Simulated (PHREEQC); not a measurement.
A made-up water analysis in mmol/kgw, 20 °C, pH 2.11: Na 76.2; K 8.48; Ca 11.8; Mg 0.822; Cl 8.41; S(6) 57.7; Ba 0.02.

Cl is adjusted to close the charge balance.
Valence states are taken as typed.

Computed with PHREEQC (Pitzer model, pitzer.dat).

The ionic strength is 0.181 mol/kgw and the specific conductance is 12200 µS/cm. The density is 1.006 g/cm³ and the osmotic coefficient is 0.816. The total alkalinity is -20.8 meq/kg.

```tsv
species	molality	activity	log γ
Na+	0.0762	0.0561	-0.133
SO4-2	0.0478	0.0113	-0.625
Cl-	0.0154	0.0111	-0.140
Ca+2	0.0118	0.00234	-0.702
H+	0.0109	0.00776	-0.148
HSO4-	0.00988	0.00730	-0.131
```

Precipitation was switched off in this run. Examples of supersaturated solids here: Barite. Others may be too.
